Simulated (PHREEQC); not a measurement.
A solution holds 0.068 mol/kgw KBr and 0.0025 mol/kgw Fe2(SO4)3, at 20 °C. Closed to the air; pH follows from the charge balance.

Model: ion-association model, phreeqc.dat, run in PHREEQC.

Problem. Give the saturation index SI = log(IAP/K) of Fe(OH)3(a) (Fe(OH)3), Jarosite-K (KFe3(SO4)2(OH)6), Hematite (Fe2O3), Goethite (FeOOH), before anything precipitates. Which could form?

Solution. Fe(OH)3(a) -0.26; Jarosite-K +7.30; Hematite +12.90; Goethite +5.45. Supersaturated: Jarosite-K, Hematite, Goethite. (pH 2.85.)

A positive SI says that a solid can form, not how fast.
